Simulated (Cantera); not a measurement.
An isothermal, constant-pressure homogeneous reactor starts with C2H4 : O2 : N2 = 0.0028 : 0.0021 : 1 (molar parts), equivalence ratio 4.0, at 1498 K and 1130 Torr.

Model: GRI-Mech 3.0 (53 species, 325 reactions), integrated in Cantera. GRI-Mech 3.0 was tuned for natural gas; its chemistry of ethylene as a main component is partial and can be far from experiment. GRI-Mech 3.0 stops at C3 and has no aromatics, soot or wall deposition, so with more carbon than oxygen in the feed, carbon stays in small species such as C2H2 where larger ones or solid carbon would form.

x: mole fraction; the columns are a selection and need not sum to one.

```json
[
 {"t (s)": "6.00e-5", "x C2H4": "0.00278", "x O2": "0.00209", "x CH2O": "1.06e-9", "x CO2": "4.14e-12", "x NO2": "<1e-12", "x HO2": "6.62e-10", "x OH": "1.28e-9"},
 {"t (s)": "0.000170", "x C2H4": "0.00278", "x O2": "0.00209", "x CH2O": "…", "x CO2": "2.81e-10", "x NO2": "<1e-12", "x HO2": "…", "x OH": "…"},
 {"t (s)": "0.000482", "x C2H4": "0.00218", "x O2": "0.00191", "x CH2O": "1.21e-5", "x CO2": "5.87e-6", "x NO2": "1.37e-11", "x HO2": "1.44e-6", "x OH": "1.21e-5"},
 {"t (s)": "0.00136", "x C2H4": "0.000158", "x O2": "0.000474", "x CH2O": "2.36e-6", "x CO2": "0.000135", "x NO2": "9.61e-11", "x HO2": "1.60e-7", "x OH": "2.61e-6"},
 {"t (s)": "0.00387", "x C2H4": "3.39e-5", "x O2": "0.000195", "x CH2O": "6.22e-7", "x CO2": "0.000171", "x NO2": "8.45e-11", "x HO2": "4.71e-8", "x OH": "4.43e-7"},
 {"t (s)": "0.0110", "x C2H4": "1.28e-5", "x O2": "9.27e-5", "x CH2O": "2.25e-7", "x CO2": "0.000188", "x NO2": "5.75e-11", "x HO2": "1.70e-8", "x OH": "1.42e-7"},
 {"t (s)": "0.0310", "x C2H4": "…", "x O2": "…", "x CH2O": "…", "x CO2": "0.000201", "x NO2": "3.00e-11", "x HO2": "…", "x OH": "…"},
 {"t (s)": "0.0879", "x C2H4": "2.70e-6", "x O2": "1.37e-5", "x CH2O": "2.88e-8", "x CO2": "0.000214", "x NO2": "1.18e-11", "x HO2": "1.18e-9", "x OH": "2.43e-8"},
 {"t (s)": "0.249", "x C2H4": "1.90e-6", "x O2": "3.05e-6", "x CH2O": "1.03e-8", "x CO2": "0.000230", "x NO2": "2.70e-12", "x HO2": "1.83e-10", "x OH": "1.36e-8"},
 {"t (s)": "0.706", "x C2H4": "1.77e-6", "x O2": "1.49e-7", "x CH2O": "5.83e-9", "x CO2": "0.000256", "x NO2": "<1e-12", "x HO2": "7.93e-12", "x OH": "1.10e-8"},
 {"t (s)": "2.00", "x C2H4": "1.79e-6", "x O2": "4.29e-11", "x CH2O": "5.32e-9", "x CO2": "0.000306", "x NO2": "<1e-12", "x HO2": "<1e-12", "x OH": "1.02e-8"}
]
```

Question: Fill in the missing entries.

Answer: 
- 0.000170, x CH2O: 2.67e-8
- 0.000170, x HO2: 1.63e-8
- 0.000170, x OH: 2.14e-8
- 0.0310, x C2H4: 5.49e-6
- 0.0310, x O2: 3.94e-5
- 0.0310, x CH2O: 8.26e-8
- 0.0310, x HO2: 5.16e-9
- 0.0310, x OH: 5.57e-8
